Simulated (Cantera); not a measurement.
A closed system holds: 1 mol TiCl4, 0.95 mol NH3, 3.2 mol O2, at 1075 °C and 0.00120 bar.

Equilibrium computed with Cantera from the NASA thermochemical tables; the gas is ideal and each condensed phase is pure. Candidate condensed phases: H2O, NH4Cl, Ti, TiCl2, TiCl3, TiCl4, TiN, TiO, TiO2, Ti2O3, Ti3O5, Ti4O7; 38 gas species. Equilibrium is a limit: real reactors are often held back by kinetics, nucleation or transport.

Base state: HCl 0.433, O2 0.339, Cl 0.108, N2 0.0737, Cl2 0.0402, H2O 0.00504, NO 0.000208, ClO 6.67e-5 (mole fractions); condensed: TiO2(rutile).

**Question.** What changes in the equilibrium state with this change: temperature from 1075 °C to 1427 °C?

**Answer.** 
| species | before | after |
|---|---|---|
| HCl | 0.433 | 0.364 |
| O2 | 0.339 | 0.310 |
| Cl | 0.108 | 0.224 |
| Cl2 | 0.0402 | 0.00163 |
| H2O | 0.00504 | 0.0279 |
| N2 | 0.0737 | 0.0697 |
| H | 1.48e-8 | 2.29e-5 |
| H2 | 4.94e-8 | 2.90e-5 |
| O | 6.86e-6 | 0.000718 |
| TiO2(rutile), mol | 1.000 | 1.000 |

**Question.** What changes in the equilibrium state with this change: temperature from 1075 °C to 375 °C?

**Answer.** 
| species | before | after |
|---|---|---|
| O2 | 0.339 | 0.326 |
| HCl | 0.433 | 0.273 |
| Cl2 | 0.0402 | 0.209 |
| Cl | 0.108 | 1.61e-6 |
| H2O | 0.00504 | 0.110 |
| N2 | 0.0737 | 0.0821 |
| OH | 2.44e-5 | <1e-9 |
| ClO | 6.67e-5 | 8.31e-9 |
| TiO2(rutile), mol | 1.000 | 1.00 |
Condensed phases not in the tables: TiOCl.
